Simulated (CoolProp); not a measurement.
A single-stage vapour-compression cycle with R1234ze(E): evaporating at 228.15 K (dew point), condensing at 274.15 K (bubble point), superheat 0 K, subcooling 0 K, compressor efficiency 0.9, no pressure losses. Each further row changes one setting.

Computed with CoolProp (reference Helmholtz-energy equation of state, Thol 2016).

```csv
case,cooling COP,pressure ratio,discharge temperature (K),refrigerating effect (kJ/kg),volumetric capacity (kJ/m³)
as stated,[?],8.04,283.8,151,258
evaporating temperature 233.15 K,4.31,[?],[?],[?],[?]
condensing temperature 269.15 K,[?],6.67,[?],158,269
subcooling 5 K,3.83,8.04,283.8,158,269
superheat 10 K,3.69,8.04,294.5,[?],259
compressor efficiency 0.8,3.26,8.04,289.6,151,258
```

**Question.** Complete the blanks.

**Answer.** 
- as stated, cooling COP: 3.67
- evaporating temperature 233.15 K, pressure ratio: 6.11
- evaporating temperature 233.15 K, discharge temperature (K): 282.0
- evaporating temperature 233.15 K, refrigerating effect (kJ/kg): 155
- evaporating temperature 233.15 K, volumetric capacity (kJ/m³): 341
- condensing temperature 269.15 K, cooling COP: 4.24
- condensing temperature 269.15 K, discharge temperature (K): 278.5
- superheat 10 K, refrigerating effect (kJ/kg): 159
